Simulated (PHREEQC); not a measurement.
Predominance of Fe at 25 °C: total Fe 4e-06 mol/kgw, in an inert sodium salt; pH is set by adding NaOH or an inert acid, and the ionic strength runs from 0.010 to 0.15 mol/kgw over the map. No CO2 enters from the air. The second axis is pe, inside the stability field of water, with full redox equilibrium. The run lets Hematite, Magnetite precipitate or redissolve, and no other solid.  Each point names the form that holds most of the Fe.

The numbers come from PHREEQC with the ion-association model, wateq4f.dat.

Question: At pe = -2.5, how does the predominant form change with pH (grid from 3 to 13, step 1)?

Answer: Fe+2 at pH 3 to 6; Hematite (solid) at pH 7 to 13.

Question: At pe = 12.5, how does the predominant form change with pH (grid from 1 to 7, step 1)?

Answer: Fe+2 at pH 1; Hematite (solid) at pH 2 to 7.

Phases and species missing from the database can't appear, and slow reactions may keep a real system off this map.  Solid Fe(OH)2 and iron metal are not in the database.
